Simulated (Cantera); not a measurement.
Input (Python, Cantera):

```python
import numpy as np
import cantera as ct

gas = ct.Solution("gri30.yaml")
gas.TPX = 1498, 55000, {'CH4': 1, 'O2': 2, 'N2': 7.52}
reactor = ct.IdealGasConstPressureReactor(gas, energy="on", clone=False)
net = ct.ReactorNet([reactor])
net.rtol, net.atol = 1e-08, 1e-16
show = ['CH4', 'O2', 'H2O2', 'CH3', 'C2H4', 'C2H', 'CH2O']
times = np.geomspace(6e-06, 0.2, 15)

steps = ct.SolutionArray(gas, extra=["t"])
rows = []
print(f"{'t/s':>10s}{'T/K':>9s}{'P/Pa':>11s}" + "".join(f"{s:>11s}" for s in show))
for t in times:
    while net.time < t:
        t_next = net.step()
        steps.append(gas.state, t=t_next)
    rows.append([np.interp(t, steps.t, y) for y in (steps.T, steps.P, *steps(*show).X.T)])
    print(f"{t:10.3e}{rows[-1][0]:9.1f}{rows[-1][1]:11.4g}" + "".join(f"{x:11.3e}" for x in rows[-1][2:]))
rate = np.gradient(steps.T, steps.t)
print("integrator steps:", len(steps.t))
if steps.T.max() > steps.T[0] + 200:
    print(f"time of steepest temperature rise: {steps.t[rate.argmax()]:.4e} s")
gas.TPX = 1498, 55000, {'CH4': 1, 'O2': 2, 'N2': 7.52}
gas.equilibrate("HP")
print(f"equilibrium (HP): T = {gas.T:.1f} K  " + "  ".join(f"{s} {gas[s].X[0]:.3e}" for s in show))
```

It prints:

```
       t/s      T/K       P/Pa        CH4         O2       H2O2        CH3       C2H4        C2H       CH2O
 6.000e-06   1498.0    5.5e+04  9.506e-02  1.901e-01  2.030e-09  4.734e-07  3.501e-13  7.250e-27  4.200e-09
 1.262e-05   1498.0    5.5e+04  9.506e-02  1.901e-01  7.422e-09  1.052e-06  5.255e-12  3.135e-25  2.029e-08
 2.656e-05   1498.0    5.5e+04  9.505e-02  1.901e-01  2.323e-08  2.360e-06  6.725e-11  1.336e-23  9.757e-08
 5.589e-05   1498.0    5.5e+04  9.505e-02  1.901e-01  5.930e-08  5.549e-06  8.296e-10  6.401e-22  4.869e-07
 1.176e-04   1498.0    5.5e+04  9.504e-02  1.901e-01  1.232e-07  1.433e-05  1.135e-08  3.958e-20  2.657e-06
 2.474e-04   1498.0    5.5e+04  9.499e-02  1.901e-01  1.963e-07  4.229e-05  1.933e-07  3.629e-18  1.641e-05
 5.206e-04   1498.3    5.5e+04  9.476e-02  1.900e-01  2.543e-07  1.352e-04  4.151e-06  5.847e-16  1.091e-04
 1.095e-03   1504.3    5.5e+04  9.298e-02  1.889e-01  9.517e-07  3.887e-04  8.980e-05  2.245e-13  7.299e-04
 2.305e-03   2598.4    5.5e+04  3.882e-16  2.627e-02  1.181e-07  4.517e-15  1.823e-24  2.206e-20  1.604e-10
 4.850e-03   2694.6    5.5e+04  7.925e-16  2.207e-02  1.677e-07  7.402e-15  3.540e-24  5.280e-20  1.785e-10
 1.020e-02   2690.3    5.5e+04  8.336e-16  2.083e-02  1.619e-07  7.616e-15  3.759e-24  5.296e-20  1.812e-10
 2.147e-02   2689.6    5.5e+04  8.408e-16  2.063e-02  1.610e-07  7.652e-15  3.798e-24  5.298e-20  1.817e-10
 4.518e-02   2689.6    5.5e+04  8.409e-16  2.063e-02  1.610e-07  7.653e-15  3.798e-24  5.298e-20  1.817e-10
 9.505e-02   2689.6    5.5e+04  8.409e-16  2.063e-02  1.610e-07  7.653e-15  3.798e-24  5.298e-20  1.817e-10
 2.000e-01   2689.6    5.5e+04  8.409e-16  2.063e-02  1.610e-07  7.653e-15  3.798e-24  5.298e-20  1.817e-10
integrator steps: 1908
time of steepest temperature rise: 1.9039e-03 s
equilibrium (HP): T = 2689.6 K  CH4 1.117e-15  O2 2.063e-02  H2O2 1.610e-07  CH3 1.017e-14  C2H4 4.190e-24  C2H 5.614e-20  CH2O 1.817e-10
```

Detailed kinetics in Cantera: GRI-Mech 3.0 (53 species, 325 reactions).
